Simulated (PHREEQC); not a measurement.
PHREEQC input (Pitzer model, pitzer.dat):

```
SOLUTION 1
  temp 25
  units mol/kgw
  pH 7 charge
  Br 5.3
  Li 5.3
  Cl 1.39
  Sr 0.62
  Na 0.15
END
```

Output (species under 1e-08 mol/kgw left out):

```
Initial solution 1.

-----------------------------Solution composition------------------------------

	Elements           Molality       Moles

	Br                5.300e+00   5.300e+00
	Cl                1.390e+00   1.390e+00
	Li                5.300e+00   5.300e+00
	Na                1.500e-01   1.500e-01
	Sr                6.200e-01   6.200e-01

----------------------------Description of solution----------------------------

                                       pH  =   5.588      Charge balance
                                       pe  =   4.000
    Specific Conductance (µS/cm,  25°C)  = 212940
                        Density (g/cm³)  =   1.34255
                               Volume (L)  =   1.16743
                        Activity of water  =   0.622
                 Ionic strength (mol/kgw)  =   7.310e+00
                       Mass of water (kg)  =   1.000e+00
                 Total alkalinity (eq/kg)  =  -2.276e-16
                       Temperature (°C)  =  25.00
                  Electrical balance (eq)  =   5.318e-13
 Percent error, 100*(Cat-|An|)/(Cat+|An|)  =   0.00
                               Iterations  =  11
                         Gamma iterations  =   6
                      Osmotic coefficient  =   2.06543
                         Density of water  =   0.99704
                                  Total H  = 1.110124e+02
                                  Total O  = 5.550622e+01

----------------------------Distribution of species----------------------------

                                                    MacInnes  MacInnes
                                MacInnes       Log       Log       Log    mole V
   Species          Molality    Activity  Molality  Activity     Gamma  cm³/mol

   H+              7.570e-08   2.582e-06    -7.121    -5.588     1.533      0.00
   OH-             7.570e-08   2.438e-09    -7.121    -8.613    -1.492      6.38
   H2O             5.551e+01   6.220e-01     1.744    -0.206     0.000     18.07
Br            5.300e+00
   Br-             5.300e+00   4.923e+00     0.724     0.692    -0.032     26.24
Cl            1.390e+00
   Cl-             1.390e+00   8.949e-01     0.143    -0.048    -0.191     20.28
Li            5.300e+00
   Li+             5.300e+00   1.151e+02     0.724     2.061     1.337      0.22
Na            1.500e-01
   Na+             1.500e-01   1.062e+00    -0.824     0.026     0.850      1.53
Sr            6.200e-01
   Sr+2            6.200e-01   1.967e+01    -0.208     1.294     1.501     -6.72

------------------------------Saturation indices-------------------------------

  Phase               SI** log IAP   log K(298 K,   1 atm)

  H2O(g)           -1.71     -0.21    1.50  H2O
  Halite           -1.60     -0.02    1.58  NaCl

**For a gas, SI = log10(fugacity). Fugacity = pressure * phi / 1 atm.
  For ideal gases, phi = 1.
```

This is a speciation only: nothing precipitates in the calculation. Rows of some solids may be left out of the saturation table. The pe isn't typed and stays at its default of 4, so the indices of metals, sulfur and redox gases mean little.
